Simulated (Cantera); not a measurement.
Input: 1 mol Si, 1.2 mol Br2, 0.63 mol H2, at 18.0 mbar.

Equilibrium computed with Cantera from the NASA thermochemical tables; the gas is ideal and each condensed phase is pure. Candidate condensed phases: Br2, Si; 19 gas species. The tables' values for SiBr3 are old estimates; treat these amounts as uncertain. Kinetics and transport are ignored. All values below are at 675 °C.

Base state: H2 0.480, SiBr4 0.460, HBr 0.0411, SiHBr3 0.0138, SiBr2 0.00330, SiBr3 0.00201, SiH2Br2 0.000196 (mole fractions); condensed: Si(s).

Task: What changes in the equilibrium state with this change: Br2 from 1.2 to 4.8 mol?

Result: 
```csv
species,before,after
Br2,<1e-9,0.478
HBr,0.0411,0.282
SiBr4,0.460,0.224
H2,0.480,3.68e-8
SiHBr3,0.0138,<1e-9
Br,6.25e-7,0.0155
SiBr2,0.00330,<1e-9
SiH2Br2,0.000196,<1e-9
SiBr3,0.00201,3.96e-8
"Si(s), mol",0.406,0
```
